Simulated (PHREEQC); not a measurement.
A solution holds 0.081 mol HF, 0.0021 mol NH4F, 1.5e-05 mol H4SiO4 and 0.00018 mol H3PO4 per kg of water, at 25 °C. Closed to the air; pH follows from the charge balance.

Computed with PHREEQC (ion-association model, phreeqc.dat).

Each row changes one thing in this solution. This is a speciation only: nothing precipitates in the calculation.

| case | pH | ionic strength (mol/kgw) | HF (mol/kgw) | F- (mol/kgw) | HF2- (mol/kgw) | H2PO4- (mol/kgw) |
|---|---|---|---|---|---|---|
| as made | 2.15 | 0.00977 | 0.0713 | 0.00756 | 0.00207 | 9.32e-5 |
| H4SiO4 from 1.5e-05 to 1.35e-05 mol/kgw | 2.15 | 0.00977 | 0.0713 | 0.00756 | 0.00207 | 9.32e-5 |
| NH4F replaced by KF at the same molality | 2.15 | 0.00977 | 0.0713 | 0.00756 | 0.00207 | 9.32e-5 |
| H4SiO4 left out | ___ | 0.00974 | 0.0714 | 0.00758 | 0.00208 | 9.33e-5 |
| temperature from 25 to 10 °C | ___ | 0.0108 | 0.0704 | 0.00861 | 0.00201 | 9.63e-5 |
| H3PO4 replaced by K3PO4 at the same molality | 2.17 | 0.0101 | 0.0710 | 0.00780 | 0.00212 | 9.48e-5 |
| 0.03 mol/kgw CO2 added | 2.15 | 0.00977 | 0.0713 | 0.00756 | 0.00207 | 9.32e-5 |
| HF from 0.081 to 0.0405 mol/kgw | 2.36 | 0.00682 | 0.0351 | 0.00587 | 0.000790 | 0.000113 |

### Question
What belongs in the gaps?

### Answer

- H4SiO4 left out, pH: 2.16
- temperature from 25 to 10 °C, pH: 2.10

Constants without temperature data keep their 25 °C values here. SiF6-2 is the database's only silicon fluoride.
